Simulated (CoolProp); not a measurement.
A single-stage vapour-compression cycle with R1234yf: evaporating at 214.15 K (dew point), condensing at 254.15 K (bubble point), superheat 10 K, subcooling 5 K, compressor efficiency 0.9, no pressure losses. Each further row changes one setting.

Computed with CoolProp (reference Helmholtz-energy equation of state, Lemmon 2022).

```json
[
 {"case": "as stated", "cooling COP": "4.25", "pressure ratio": "7.03", "discharge temperature (K)": "275.1", "refrigerating effect (kJ/kg)": "161", "volumetric capacity (kJ/m³)": "224"},
 {"case": "evaporating temperature 219.15 K", "cooling COP": "5.08", "pressure ratio": "5.26", "discharge temperature (K)": "272.8", "refrigerating effect (kJ/kg)": "165", "volumetric capacity (kJ/m³)": "300"},
 {"case": "condensing temperature 249.15 K", "cooling COP": "4.97", "pressure ratio": "5.73", "discharge temperature (K)": "269.5", "refrigerating effect (kJ/kg)": "168", "volumetric capacity (kJ/m³)": "232"},
 {"case": "subcooling 10 K", "cooling COP": "4.42", "pressure ratio": "7.03", "discharge temperature (K)": "275.1", "refrigerating effect (kJ/kg)": "168", "volumetric capacity (kJ/m³)": "232"},
 {"case": "superheat 20 K", "cooling COP": "4.26", "pressure ratio": "7.03", "discharge temperature (K)": "285.6", "refrigerating effect (kJ/kg)": "169", "volumetric capacity (kJ/m³)": "224"},
 {"case": "compressor efficiency 0.8", "cooling COP": "3.78", "pressure ratio": "7.03", "discharge temperature (K)": "280.5", "refrigerating effect (kJ/kg)": "161", "volumetric capacity (kJ/m³)": "224"}
]
```
